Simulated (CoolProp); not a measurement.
The fluid at 203.64 K and 3.35 MPa flows at 1.5 m/s in a round tube of 50 mm bore and 1.5 µm roughness, fully developed (64/Re and Nu = 3.66 if laminar; Colebrook and Gnielinski if turbulent). The same conditions are run with several fluids, on thermodynamics alone (safety and materials aside).

Computed with CoolProp (reference Helmholtz-energy equation of state of each fluid (CHF3 (R23): Penoncello 2003; propane: Lemmon 2009; R134a: Tillner-Roth 1994; isobutane: Bücker 2006; C2F6 (R116): Lemmon 2006)).

```json
[
 {"fluid": "CHF3 (R23)", "Reynolds number": "(withheld)", "Darcy friction factor": "0.0140", "pressure drop (Pa/m)": "(withheld)", "heat-transfer coefficient (W/(m² K))": "3150", "mass flow (kg/h)": "(withheld)"},
 {"fluid": "propane", "Reynolds number": "(withheld)", "Darcy friction factor": "0.0165", "pressure drop (Pa/m)": "228", "heat-transfer coefficient (W/(m² K))": "2120", "mass flow (kg/h)": "(withheld)"},
 {"fluid": "R134a", "Reynolds number": "136000", "Darcy friction factor": "0.0171", "pressure drop (Pa/m)": "(withheld)", "heat-transfer coefficient (W/(m² K))": "2110", "mass flow (kg/h)": "16000"},
 {"fluid": "isobutane", "Reynolds number": "(withheld)", "Darcy friction factor": "(withheld)", "pressure drop (Pa/m)": "272", "heat-transfer coefficient (W/(m² K))": "1550", "mass flow (kg/h)": "6960"},
 {"fluid": "C2F6 (R116)", "Reynolds number": "307000", "Darcy friction factor": "0.0147", "pressure drop (Pa/m)": "524", "heat-transfer coefficient (W/(m² K))": "2030", "mass flow (kg/h)": "16800"}
]
```

### Question
Fill in the missing entries.

### Answer

- CHF3 (R23), Reynolds number: 406000
- CHF3 (R23), pressure drop (Pa/m): 444
- CHF3 (R23), mass flow (kg/h): 14900
- propane, Reynolds number: 163000
- propane, mass flow (kg/h): 6510
- R134a, pressure drop (Pa/m): 579
- isobutane, Reynolds number: 92700
- isobutane, Darcy friction factor: 0.0184

Transport values come from each fluid's own correlations; those of R134a, C2F6 (R116) are estimates that may be off by 10 % or more.
